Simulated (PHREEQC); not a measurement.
PHREEQC input (ion-association model, wateq4f.dat):

```
SOLUTION 1
  temp 25
  units mol/kgw
  pH 7 charge
END
SELECTED_OUTPUT 1
  -reset false
  -pH true
  -pe true
  -ionic_strength true
  -water true
  -totals Br Mg Zn
  -molalities H+ Br- Mg+2 Zn+2 MgOH+ O2 OH- ZnOH+ Zn(OH)2 Zn(OH)3-
    Zn(OH)4-2 ZnBr+ ZnBr2
  -equilibrium_phases Zincite(c) Brucite Zn(OH)2-a
PRINT
  -reset false
USE solution 1
REACTION 1
  MgBr2 1
  0 0.00208 0.00417 0.00625 0.00833 0.0104 0.0125 0.0146 0.0167 0.0187 0.0208 0.0229 0.025 moles
EQUILIBRIUM_PHASES 1
  Zincite(c) 0 0.5
  Brucite 0 0
  Zn(OH)2-a 0 0
  O2(g) -0.68 10
END
```

Selected output (columns that matter, 13 of 13 rows; MgBr2 added (mol) added in front):

```
MgBr2 added (mol)	pH	mu	Br	Mg	Zn	m_H+	m_Br-	m_Mg+2	m_Zn+2	m_OH-	m_ZnOH+	m_Zn(OH)2	Zincite(c)
0	8.5045	4.5742e-06	0	0	3.5798e-06	3.1372e-09	0	0	1.3654e-06	3.207e-06	4.7484e-07	1.7378e-06	0.5
0.00208	8.4691	0.0062437	0.00416	0.00208	4.4919e-06	3.6607e-09	0.00416	0.0020783	2.1945e-06	3.2097e-06	5.5885e-07	1.7351e-06	0.5
0.00417	8.4429	0.012513	0.00834	0.00417	5.1122e-06	3.9809e-09	0.00834	0.004167	2.7625e-06	3.1176e-06	6.1166e-07	1.7324e-06	0.49999
0.00625	8.4243	0.018752	0.0125	0.00625	5.6373e-06	4.221e-09	0.0125	0.0062459	3.2474e-06	3.0547e-06	6.5202e-07	1.7298e-06	0.49999
0.00833	8.4099	0.024992	0.01666	0.00833	6.1067e-06	4.416e-09	0.01666	0.0083249	3.6834e-06	3.009e-06	6.853e-07	1.7271e-06	0.49999
0.0104	8.3983	0.031201	0.0208	0.0104	6.5352e-06	4.5806e-09	0.0208	0.010394	4.0833e-06	2.9743e-06	7.1372e-07	1.7244e-06	0.49999
0.0125	8.3883	0.037501	0.025	0.0125	6.9404e-06	4.726e-09	0.025	0.012493	4.4626e-06	2.9463e-06	7.3908e-07	1.7218e-06	0.49999
0.0146	8.3797	0.0438	0.0292	0.0146	7.322e-06	4.8552e-09	0.0292	0.014592	4.821e-06	2.9236e-06	7.6178e-07	1.7191e-06	0.49999
0.0167	8.3722	0.0501	0.0334	0.0167	7.6846e-06	4.9717e-09	0.0334	0.016692	5.1622e-06	2.9046e-06	7.8238e-07	1.7164e-06	0.49999
0.0187	8.3658	0.056099	0.0374	0.0187	8.0151e-06	5.0731e-09	0.0374	0.018691	5.4738e-06	2.8892e-06	8.0041e-07	1.7139e-06	0.49999
0.0208	8.3597	0.062399	0.0416	0.0208	8.3489e-06	5.1715e-09	0.0416	0.02079	5.7891e-06	2.8751e-06	8.1794e-07	1.7112e-06	0.49999
0.0229	8.3541	0.068699	0.0458	0.0229	8.671e-06	5.2627e-09	0.0458	0.02289	6.0937e-06	2.8628e-06	8.3426e-07	1.7085e-06	0.49999
0.025	8.349	0.074998	0.05	0.025	8.9827e-06	5.3481e-09	0.05	0.024989	6.3889e-06	2.8519e-06	8.4954e-07	1.7059e-06	0.49999
```

Species that the database lacks are ignored.
